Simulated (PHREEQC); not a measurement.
PHREEQC input (ion-association model, phreeqc.dat):

```
SOLUTION 1
  temp 25
  units mmol/kgw
  pH 7 charge
  S(6) 2.1
END
```

Output:

```
Initial solution 1.

-----------------------------Solution composition------------------------------

	Elements           Molality       Moles

	S(6)              2.100e-03   2.100e-03

----------------------------Description of solution----------------------------

                                       pH  =   2.456      Charge balance
                                       pe  =   4.000
    Specific Conductance (µS/cm,  25°C)  = 1503
                        Density (g/cm³)  =   0.99721
                               Volume (L)  =   1.00301
                        Activity of water  =   1.000
                 Ionic strength (mol/kgw)  =   5.407e-03
                       Mass of water (kg)  =   1.000e+00
                 Total alkalinity (eq/kg)  =  -4.200e-03
                       Temperature (°C)  =  25.00
                  Electrical balance (eq)  =   3.603e-14
 Percent error, 100*(Cat-|An|)/(Cat+|An|)  =   0.00
                               Iterations  =   8
                                  Total H  = 1.110166e+02
                                  Total O  = 5.551462e+01

----------------------------Distribution of species----------------------------

                                               Log       Log       Log    mole V
   Species          Molality    Activity  Molality  Activity     Gamma  cm³/mol

   H+              3.753e-03   3.496e-03    -2.426    -2.456    -0.031      0.00
   OH-             3.134e-12   2.895e-12   -11.504   -11.538    -0.035     -4.06
   H2O             5.551e+01   9.999e-01     1.744    -0.000     0.000     18.07
H(0)          1.729e-16
   H2              8.644e-17   8.655e-17   -16.063   -16.063     0.001     28.61
O(0)          0.000e+00
   O2              0.000e+00   0.000e+00   -60.255   -60.255     0.001     30.40
S(6)          2.100e-03
   SO4-2           1.653e-03   1.214e-03    -2.782    -2.916    -0.134     14.67
   HSO4-           4.465e-04   4.128e-04    -3.350    -3.384    -0.034     40.32

------------------------------Saturation indices-------------------------------

  Phase               SI** log IAP   log K(298 K,   1 atm)

  H2(g)           -12.96    -16.06   -3.10  H2
  H2O(g)           -1.50     -0.00    1.50  H2O
  O2(g)           -57.36    -60.25   -2.89  O2

**For a gas, SI = log10(fugacity). Fugacity = pressure * phi / 1 atm.
  For ideal gases, phi = 1.
```

This is a speciation only: nothing precipitates in the calculation. Rows of some solids may be left out of the saturation table. The pe isn't typed and stays at its default of 4, so the indices of metals, sulfur and redox gases mean little.
